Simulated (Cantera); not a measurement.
Charge: 1 mol SiO₂, 200 mol H₂, 0.1 mol H₂O.

Method: chemical equilibrium by Gibbs-energy minimisation in Cantera with the NASA 1993 tables (ideal gas, pure condensed phases). Candidate condensed phases: H₂O, Si, SiO₂; 18 gas species. The tables hold silica as quartz up to 1696 K and as liquid above; real silica turns to tridymite and cristobalite and melts near 1996 K. Gases not in the tables: Si(OH)₄. Rates play no part.

Problem. What condenses at these points (T in K, P in Pa): (1698, 460); (1098, 1700); (998, 1700); (1698, 1000000); (1298, 77000)?

Solution. 
| T (K) | P in Pa | condensed phases | Si condensed (%) |
|---|---|---|---|
| 1698 | 460 | gas only | 0.0 |
| 1098 | 1700 | SiO₂ | 100.0 |
| 998 | 1700 | SiO₂ | 100.0 |
| 1698 | 1000000 | SiO₂ | 99.0 |
| 1298 | 77000 | SiO₂ | 100.0 |
